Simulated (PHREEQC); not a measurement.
Ca(OH)2 is added in steps, without added water, to 1 kg of water holding 0.082 mol/kgw H3PO4, 0.0056 mol/kgw H2SO4 and 2.4e-06 mol/kgw H4SiO4, at 20 °C. Oxygen is held at 0.21 atm. CO2 from the air is kept out. Only these solids could form: Gypsum, Portlandite, Hydroxyapatite, SiO2(a).

Base run: PHREEQC, ion-association model, wateq4f.dat. Each further column changes one thing. The table gives H2PO4- (mol/kgw).

```tsv
Ca(OH)2 added (mol)	base	temperature from 20 to 60 °C	H2SO4 from 0.0056 to 0.00504 mol/kgw	H4SiO4 from 2.4e-06 to 4.8e-07 mol/kgw	no solid may form
0	0.0207	0.0170	0.0210	0.0207	0.0207
0.01025	0.0280	0.0241	0.0284	0.0280	0.0280
0.01537	0.0323	?	0.0328	0.0323	0.0323
0.02562	0.0422	0.0377	0.0427	0.0422	0.0422
0.03075	0.0476	0.0427	0.0482	0.0476	0.0476
0.041	0.0589	0.0533	0.0596	0.0589	0.0589
0.05125	0.0619	0.0559	0.0616	0.0619	0.0579
0.05638	0.0587	0.0531	0.0584	0.0587	?
0.06663	0.0522	0.0473	0.0519	0.0522	0.0335
0.07175	0.0489	?	0.0486	0.0489	?
0.082	0.0423	?	0.0420	0.0423	?
```

**Question.** Some entries are withheld; supply them.

**Answer.** 
- 0.01537, temperature from 20 to 60 °C: 0.0283
- 0.05638, no solid may form: 0.0497
- 0.07175, temperature from 20 to 60 °C: 0.0444
- 0.07175, no solid may form: 0.0255
- 0.082, temperature from 20 to 60 °C: 0.0385
- 0.082, no solid may form: 0.0104

H3PO4, which wateq4f.dat lacks, is added to it with the constant of phreeqc.dat. Away from 25 °C the constants follow the database's enthalpies or fits; those with neither stay at their 25 °C values. In at least one series the solution becomes supersaturated in solids that the run did not let form, among them Hydroxyapatite.
